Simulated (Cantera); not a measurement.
Input: 1 mol CCl4, 0.048 mol F2, 0.15 mol H2, equilibrated at 750 °C and 10000 Pa.

Equilibrium computed with Cantera from the NASA thermochemical tables; the gas is ideal and each condensed phase is pure. Candidate condensed phases: C, C6H6, C7H8, C8H18; 118 gas species. Gases not in the tables: C2F6 and larger saturated fluorocarbons, chlorinated aromatics. Rates play no part.

Base state: Cl2 0.850, HCl 0.128, HF 0.00971, CF4 0.00653, CClF3 0.00209, Cl 0.00159, CCl2F2 0.000831, CCl4 0.000388 (mole fractions); condensed: C(graphite).

**Question.** What changes in the equilibrium state with this change: H2 from 0.15 to 2.6 mol?

**Answer.** 
| species | before | after |
|---|---|---|
| HCl | 0.128 | 0.861 |
| H2 | <1e-9 | 0.119 |
| HF | 0.00971 | 0.0207 |
| Cl2 | 0.850 | <1e-9 |
| CF4 | 0.00653 | <1e-9 |
| CClF3 | 0.00209 | <1e-9 |
| CCl2F2 | 0.000831 | <1e-9 |
| C(graphite), mol | 0.978 | 1.000 |

**Question.** What changes in the equilibrium state with this change: pressure from 10000 Pa to 4700 Pa?

**Answer.** 
| species | before | after |
|---|---|---|
| Cl2 | 0.850 | 0.851 |
| HCl | 0.128 | 0.126 |
| HF | 0.00971 | 0.0115 |
| Cl | 0.00159 | 0.00232 |
| CCl4 | 0.000388 | 0.000183 |
| CCl3F | 0.000319 | 0.000181 |
| C(graphite), mol | 0.978 | 0.980 |

**Question.** What changes in the equilibrium state with this change: CCl4 replaced by CHF3?

**Answer.** 
```json
[
 {"species": "HF", "before": "0.00971", "after": "0.743"},
 {"species": "CF4", "before": "0.00653", "after": "0.257"},
 {"species": "Cl2", "before": "0.850", "after": "0"},
 {"species": "HCl", "before": "0.128", "after": "0"},
 {"species": "CClF3", "before": "0.00209", "after": "0"},
 {"species": "Cl", "before": "0.00159", "after": "0"},
 {"species": "CCl2F2", "before": "0.000831", "after": "0"},
 {"species": "C(graphite), mol", "before": "0.978", "after": "0.551"}
]
```
Gases not in the tables: C2F6 and larger saturated fluorocarbons.
